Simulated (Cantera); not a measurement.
Input: 1 mol Ti(OiPr)4, 4.6 mol NH3, 170 mol H2, at 14.0 mbar.

Cantera equilibrium calculation (NASA polynomials, part measured and part estimated; ideal gas, pure solids and liquids). Candidate condensed phases: C, C6H6, C7H8, C8H18, H2O, Ti, TiC, TiN, TiO, TiO2, Ti2O3, Ti3O5, Ti4O7; 139 gas species. The feed counts by its element totals alone. TiN, TiC: taken at fixed stoichiometry. Condensed phases not in the tables: solid solutions among these carbides, nitrides and lower oxides. Equilibrium is a limit: real reactors are often held back by kinetics, nucleation or transport.

x: gas mole fraction; n: condensed amount in mol.

```
T (K)   x H2       x H    x CO     x N2     x HCN  x C2H2 (acetylene)  n C(graphite)  n TiN(s)  n TiC(s)
-----  -----  --------  ------  -------  --------  ------------------  -------------  --------  --------
1123   0.970   3.55e-7  0.0203  0.00915   2.82e-6                   ?           7.93      1.00         0
1273   0.970   5.94e-6  0.0203  0.00914   1.50e-5                   ?           7.97      1.00         0
1423   0.968   5.52e-5  0.0203   0.0116   6.33e-5                   ?           6.98         0      1.00
1573   0.968  0.000338  0.0203   0.0116  0.000183                   ?           6.95         0      1.00
1723   0.966   0.00151  0.0203   0.0114  0.000436                   ?           6.87         0      1.00
1873   0.962   0.00535  0.0202   0.0112  0.000896                   ?           6.69         0     1.000
2023   0.951    0.0157  0.0201   0.0107   0.00163                   ?           6.32         0     1.000
2173   0.926    0.0392  0.0199   0.0100   0.00265                   ?           5.60         0     1.000
```

Q: Some entries are withheld; supply them.

A: 
- 1123, x C2H2 (acetylene): 2.14e-8
- 1273, x C2H2 (acetylene): 3.61e-7
- 1423, x C2H2 (acetylene): 3.32e-6
- 1573, x C2H2 (acetylene): 2.00e-5
- 1723, x C2H2 (acetylene): 8.74e-5
- 1873, x C2H2 (acetylene): 0.000300
- 2023, x C2H2 (acetylene): 0.000849
- 2173, x C2H2 (acetylene): 0.00204
